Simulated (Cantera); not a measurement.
A perfectly stirred reactor is fed with 8.64 % CH4, 19.2 % O2, 72.2 % N2, at 450000 Pa; it is adiabatic with a 725 K inlet, and is followed from long to short residence time, starting on the burning branch (τ in s: 0.08, 0.037, 0.017, 0.0079, 0.0037, 0.0017, 0.00079, 0.00037, 0.00017, 7.9e-05).

Detailed kinetics in Cantera: GRI-Mech 3.0 (53 species, 325 reactions).

x: mole fraction; the columns are a selection and need not sum to one.

```
τ (s)    T (K)     x CH4    x O2   x H2O2  x CH2O    x HCN
-------  -----  --------  ------  -------  ------  -------
0.080     2406   6.20e-7  0.0192  2.81e-7       ?  1.19e-7
0.037     2407   1.32e-6  0.0195  2.85e-7       ?  2.17e-7
0.017     2407   2.78e-6  0.0201  2.90e-7       ?  3.53e-7
0.0079    2404   5.73e-6  0.0207  2.98e-7       ?  5.08e-7
0.0037    2398   1.14e-5  0.0215  3.07e-7       ?  6.65e-7
0.0017    2384   2.25e-5  0.0224  3.23e-7       ?  8.31e-7
0.00079   2360   4.18e-5  0.0238  3.52e-7       ?  1.01e-6
0.00037   2324   7.50e-5  0.0256  4.03e-7       ?  1.22e-6
0.00017   2274  0.000136  0.0281  4.87e-7       ?  1.49e-6
7.9e-5    2212  0.000253  0.0312  6.07e-7       ?  1.87e-6
```

Problem. Complete the blanks.

Solution. 
- 0.080, x CH2O: 1.16e-7
- 0.037, x CH2O: 2.48e-7
- 0.017, x CH2O: 5.28e-7
- 0.0079, x CH2O: 1.09e-6
- 0.0037, x CH2O: 2.19e-6
- 0.0017, x CH2O: 4.29e-6
- 0.00079, x CH2O: 7.87e-6
- 0.00037, x CH2O: 1.37e-5
- 0.00017, x CH2O: 2.37e-5
- 7.9e-5, x CH2O: 4.11e-5
